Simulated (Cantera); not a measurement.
Feed: 1 mol SiH2Cl2, a varied amount of C3H8, 3.4 mol H2, held at 133 Pa.

Equilibrium computed with Cantera from the NASA thermochemical tables; the gas is ideal and each condensed phase is pure. Candidate condensed phases: C, C6H6, C7H8, C8H18, Si, SiC; 109 gas species. Mutual solubility and eutectic melting of coexisting phases are not modelled. The tables' values for SiCl3 are old estimates. Kinetics and transport are ignored.

Stable condensed phases, one row left out:

```
T in K \ n(C3H8) in mol
         0.0061 0.0087  0.012  0.018  0.026  0.037  0.052  0.075   0.11   0.15   0.22   0.32   0.45
   2025       A      A      A      A      A      A      A      B      B      B      B      C      C
   1975       A      A      A      A      A      A      A      A      B      B      B      C      C
   1925       A      A      A      A      A      A      A      A      A      B      B      C      C
   1875       A      A      A      A      A      A      A      A      A      B      B      C      C
   1825       A      A      A      A      A      A      A      A      A      B      B      C      C
   1775       A      A      A      A      A      A      A      A      A      B      B      C      C
   1725       A      A      A      A      A      A      A      A      A      B      B      C      C
   1675       A      A      A      A      A      A      A      A      A      B      B      B      C
   1625       A      A      A      A      A      A      A      A      A      B      B      B      C
   1575       A      A      A      A      A      A      A      A      A      B      B      B      C
   1525       A      A      A      A      A      A      A      A      A      B      B      B      C
   1425       A      A      A      A      A      A      A      A      A      A      B      B      C
   1375       A      A      A      A      A      A      A      A      A      A      B      B      C
```

A: Si + SiC; B: SiC; C: C + SiC.

### Question
Give the row for 1475 K.

### Answer
0.0061: Si + SiC; 0.0087: Si + SiC; 0.012: Si + SiC; 0.018: Si + SiC; 0.026: Si + SiC; 0.037: Si + SiC; 0.052: Si + SiC; 0.075: Si + SiC; 0.11: Si + SiC; 0.15: SiC; 0.22: SiC; 0.32: SiC; 0.45: C + SiC.
